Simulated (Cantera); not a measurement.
Standard-state values (1 bar) from the NASA 1993 polynomials, evaluated with Cantera. Values are per mole of reaction as written; species without (g) are pure solids or liquids, kept so even where they would boil at 1 bar. TiO: taken at fixed stoichiometry.

Q: Between 898 and 1798 K, where is each reaction favourable under standard conditions?
- 5 TiO → 2 Ti + Ti3O5
- NH3(g) + 8 TiO2 → 3 OH(g) + 4 Ti2O3 + NO(g)

A: 
- 5 TiO → 2 Ti + Ti3O5: ΔG° is 225 kJ at 898 K and 200 kJ at 1798 K; it stays positive (K < 1). ΔH° is 220 kJ and ΔS° 12 J/K at 1798 K.
- NH3(g) + 8 TiO2 → 3 OH(g) + 4 Ti2O3 + NO(g): ΔG° is 1278 kJ at 898 K and 767 kJ at 1798 K; it stays positive (K < 1). ΔH° is 1817 kJ and ΔS° 584 J/K at 1798 K.
